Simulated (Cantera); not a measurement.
Input (Python, Cantera) and output of one run.

```python
import numpy as np
import cantera as ct

gas_names = """
    CL CLO CL2 Fe FeCL FeCL2 FeCL3 FeO Fe(OH)2 Fe2CL4 Fe2CL6 H HCL HOCL HO2 H2 H2O H2O2 O OH O2 O3
""".split()
cond_names = """
    Fe(a) Fe(c) Fe(d) Fe(L) FeCL2(s) FeCL2(L) FeCL3(s) FeCL3(L) FeO(s) FeO(L) Fe(OH)2(s) Fe(OH)3(s)
    Fe2O3(s) Fe3O4(s) H2O(s) H2O(L)
""".split()


# ... load() reads the species with a 1 bar reference pressure and builds the phases ...
atoms = {
    'Fe2O3': {'Fe': 2, 'O': 3},
    'HCl': {'H': 1, 'CL': 1},
}
top_T = {'Fe2O3(s)': 1830, 'Fe3O4(s)': 1870}  # K; cautious upper limits of use, not melting points


# ... equilibrate(T, P, feed) seeds the gas with the atoms and calls Mixture.equilibrate('TP', solver="vcs", rtol=1e-11, max_steps=5000) ...
results = []
P = 1000  # Pa
for T in [600, 700, 800, 900, 1000, 1100, 1200, 1300, 1400, 1500, 1600, 1700, 1800, 1900]:
    for m in [12, 17, 23, 28, 34, 39, 44, 50, 55, 60]:
        feed = {'Fe2O3': 1, 'HCl': m}  # mol
        mix = equilibrate(T, P, feed)
        results.append((T, P, feed, dict(zip(mix.species_names, mix.species_moles))))

for T, P, feed, n in results:
    print(f"{T:7g} {feed['HCl']:10.4g}  " + (" + ".join(c for c in cond_names if n.get(c, 0) > 1e-12) or "gas only"))
```

Result:

```
    600         12  FeCL2(s) + Fe2O3(s)
    600         17  FeCL2(s) + Fe2O3(s)
    600         23  FeCL2(s) + Fe2O3(s)
    600         28  FeCL2(s) + Fe2O3(s)
    600         34  FeCL2(s) + Fe2O3(s)
    600         39  FeCL2(s) + Fe2O3(s)
    600         44  FeCL2(s) + Fe2O3(s)
    600         50  FeCL2(s) + Fe2O3(s)
    600         55  FeCL2(s) + Fe2O3(s)
    600         60  FeCL2(s) + Fe2O3(s)
    700         12  Fe2O3(s)
    700         17  Fe2O3(s)
    700         23  Fe2O3(s)
    700         28  Fe2O3(s)
    700         34  Fe2O3(s)
    700         39  Fe2O3(s)
    700         44  Fe2O3(s)
    700         50  Fe2O3(s)
    700         55  Fe2O3(s)
    700         60  Fe2O3(s)
    800         12  Fe2O3(s)
    800         17  Fe2O3(s)
    800         23  Fe2O3(s)
    800         28  Fe2O3(s)
    800         34  Fe2O3(s)
    800         39  Fe2O3(s)
    800         44  Fe2O3(s)
    800         50  Fe2O3(s)
    800         55  Fe2O3(s)
    800         60  Fe2O3(s)
    900         12  Fe2O3(s)
    900         17  Fe2O3(s)
    900         23  Fe2O3(s)
    900         28  Fe2O3(s)
    900         34  Fe2O3(s)
    900         39  Fe2O3(s)
    900         44  Fe2O3(s)
    900         50  Fe2O3(s)
    900         55  Fe2O3(s)
    900         60  Fe2O3(s)
   1000         12  Fe2O3(s)
   1000         17  Fe2O3(s)
   1000         23  Fe2O3(s)
   1000         28  Fe2O3(s)
   1000         34  Fe2O3(s)
   1000         39  Fe2O3(s)
   1000         44  Fe2O3(s)
   1000         50  Fe2O3(s)
   1000         55  Fe2O3(s)
   1000         60  Fe2O3(s)
   1100         12  Fe2O3(s)
   1100         17  Fe2O3(s)
   1100         23  Fe2O3(s)
   1100         28  Fe2O3(s)
   1100         34  Fe2O3(s)
   1100         39  Fe2O3(s)
   1100         44  Fe2O3(s)
   1100         50  Fe2O3(s)
   1100         55  Fe2O3(s)
   1100         60  Fe2O3(s)
   1200         12  Fe2O3(s)
   1200         17  Fe2O3(s)
   1200         23  Fe2O3(s)
   1200         28  Fe2O3(s)
   1200         34  Fe2O3(s)
   1200         39  Fe2O3(s)
   1200         44  Fe2O3(s)
   1200         50  gas only
   1200         55  gas only
   1200         60  gas only
   1300         12  Fe2O3(s)
   1300         17  Fe2O3(s)
   1300         23  Fe2O3(s)
   1300         28  gas only
   1300         34  gas only
   1300         39  gas only
   1300         44  gas only
   1300         50  gas only
   1300         55  gas only
   1300         60  gas only
   1400         12  Fe3O4(s)
   1400         17  Fe3O4(s)
   1400         23  gas only
   1400         28  gas only
   1400         34  gas only
   1400         39  gas only
   1400         44  gas only
   1400         50  gas only
   1400         55  gas only
   1400         60  gas only
   1500         12  Fe3O4(s)
   1500         17  gas only
   1500         23  gas only
   1500         28  gas only
   1500         34  gas only
   1500         39  gas only
   1500         44  gas only
   1500         50  gas only
   1500         55  gas only
   1500         60  gas only
   1600         12  gas only
   1600         17  gas only
   1600         23  gas only
   1600         28  gas only
   1600         34  gas only
   1600         39  gas only
   1600         44  gas only
   1600         50  gas only
   1600         55  gas only
   1600         60  gas only
   1700         12  gas only
   1700         17  gas only
   1700         23  gas only
   1700         28  gas only
   1700         34  gas only
   1700         39  gas only
   1700         44  gas only
   1700         50  gas only
   1700         55  gas only
   1700         60  gas only
   1800         12  gas only
   1800         17  gas only
   1800         23  gas only
   1800         28  gas only
   1800         34  gas only
   1800         39  gas only
   1800         44  gas only
   1800         50  gas only
   1800         55  gas only
   1800         60  gas only
   1900         12  gas only
   1900         17  gas only
   1900         23  gas only
   1900         28  gas only
   1900         34  gas only
   1900         39  gas only
   1900         44  gas only
   1900         50  gas only
   1900         55  gas only
   1900         60  gas only
```

These are equilibrium values from Cantera (NASA tables, ideal gas, pure condensed phases), not measurements of a reactor. Condensed phases not in the tables: FeOCl.
